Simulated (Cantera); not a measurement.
A freely propagating, adiabatic, planar premixed flame of 9.51 % C2H4, 19.0 % O2, 71.5 % N2, equivalence ratio 1.5, unburnt at 425 K and 1950 Torr; mixture-averaged transport, grid criteria slope 0.08 and curve 0.16, no radiation.

Computed with Cantera and GRI-Mech 3.0 (53 species, 325 reactions). GRI-Mech 3.0 was tuned for natural gas; its chemistry of ethylene as a main component is partial and can be far from experiment. Burning velocities carry a grid error of a few per cent, more on coarse grids.

Question: Predict: laminar burning velocity; thermal thickness; peak x(H2); peak x(HCN); peak x(OH); peak x(CH2).

Answer: 
```
Item                        Result
------------------------  --------
laminar burning velocity  106 cm/s
thermal thickness         0.108 mm
peak x(H2)                  0.0535
peak x(HCN)                5.76e-5
peak x(OH)                 0.00276
peak x(CH2)               0.000137
```
